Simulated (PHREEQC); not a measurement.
Spent oxide etchant: an equilibrium model

A solution holds 0.0021 mol NH4HF2, 0.00036 mol (NH4)2SiF6, 0.022 mol H3AsO4 and 0.11 mol HCl per kg of water, at 70 °C. Closed to the air; pH follows from the charge balance.

Equilibrium calculation in PHREEQC: ion-association model, wateq4f.dat.

Problem. Give the saturation index SI = log(IAP/K) of Chalcedony (SiO2), Quartz (SiO2), SiO2(a) (SiO2), before anything precipitates. Which could form?

Solution. Chalcedony -0.33; Quartz -0.02; SiO2(a) -1.04. All of them are undersaturated. (pH 1.06.)

At this temperature some constants are extrapolated from 25 °C, and those without enthalpy data are left unchanged. SiF6-2 is the database's only silicon fluoride.

A positive SI says that a solid can form, not how fast.
